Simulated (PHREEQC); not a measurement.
PHREEQC input (ion-association model, phreeqc.dat):

```
SOLUTION 1
  temp 25
  units mol/kgw
  pH 7 charge
  S(6) 0.056
  Mg 0.056
  Cl 0.00068
  Ba 0.00034
END
```

Output:

```
Initial solution 1.

-----------------------------Solution composition------------------------------

	Elements           Molality       Moles

	Ba                3.400e-04   3.400e-04
	Cl                6.800e-04   6.800e-04
	Mg                5.600e-02   5.600e-02
	S(6)              5.600e-02   5.600e-02

----------------------------Description of solution----------------------------

                                       pH  =   6.791      Charge balance
                                       pe  =   4.000
    Specific Conductance (µS/cm,  25°C)  = 5325
                        Density (g/cm³)  =   1.00383
                               Volume (L)  =   1.00297
                        Activity of water  =   0.999
                 Ionic strength (mol/kgw)  =   1.171e-01
                       Mass of water (kg)  =   1.000e+00
                 Total alkalinity (eq/kg)  =  -1.387e-17
                       Temperature (°C)  =  25.00
                  Electrical balance (eq)  =   4.441e-16
 Percent error, 100*(Cat-|An|)/(Cat+|An|)  =   0.00
                               Iterations  =   8
                                  Total H  = 1.110124e+02
                                  Total O  = 5.573022e+01

----------------------------Distribution of species----------------------------

                                               Log       Log       Log    mole V
   Species          Molality    Activity  Molality  Activity     Gamma  cm³/mol

   H+              1.975e-07   1.618e-07    -6.704    -6.791    -0.087      0.00
   OH-             8.336e-08   6.248e-08    -7.079    -7.204    -0.125     -3.69
   H2O             5.551e+01   9.985e-01     1.744    -0.001     0.000     18.07
Ba            3.400e-04
   BaSO4           2.150e-04   2.209e-04    -3.667    -3.656     0.012     (0)
   Ba+2            1.250e-04   4.296e-05    -3.903    -4.367    -0.464    -11.94
   BaOH+           1.162e-11   8.985e-12   -10.935   -11.046    -0.112     (0)
Cl            6.800e-04
   Cl-             6.800e-04   5.135e-04    -3.167    -3.289    -0.122     18.36
H(0)          3.607e-25
   H2              1.803e-25   1.853e-25   -24.744   -24.732     0.012     28.61
Mg            5.600e-02
   Mg+2            2.924e-02   1.143e-02    -1.534    -1.942    -0.408    -21.09
   MgSO4           2.676e-02   2.749e-02    -1.573    -1.561     0.012      5.84
   MgOH+           3.231e-07   2.561e-07    -6.491    -6.592    -0.101     (0)
O(0)          0.000e+00
   O2              0.000e+00   0.000e+00   -42.929   -42.917     0.012     30.40
S(6)          5.600e-02
   SO4-2           2.903e-02   1.026e-02    -1.537    -1.989    -0.452     15.68
   MgSO4           2.676e-02   2.749e-02    -1.573    -1.561     0.012      5.84
   BaSO4           2.150e-04   2.209e-04    -3.667    -3.656     0.012     (0)
   HSO4-           2.089e-07   1.614e-07    -6.680    -6.792    -0.112     40.56

------------------------------Saturation indices-------------------------------

  Phase               SI** log IAP   log K(298 K,   1 atm)

  Barite            3.49     -6.36   -9.84  BaSO4
  H2(g)           -21.63    -24.73   -3.10  H2
  H2O(g)           -1.50     -0.00    1.50  H2O
  O2(g)           -40.02    -42.92   -2.89  O2

**For a gas, SI = log10(fugacity). Fugacity = pressure * phi / 1 atm.
  For ideal gases, phi = 1.
```

This is a speciation only: nothing precipitates in the calculation. Saturation is exceeded, for instance for Barite; the values hold only as long as no solid forms. Rows of some solids may be left out of the saturation table. The pe isn't typed and stays at its default of 4, so the indices of metals, sulfur and redox gases mean little.
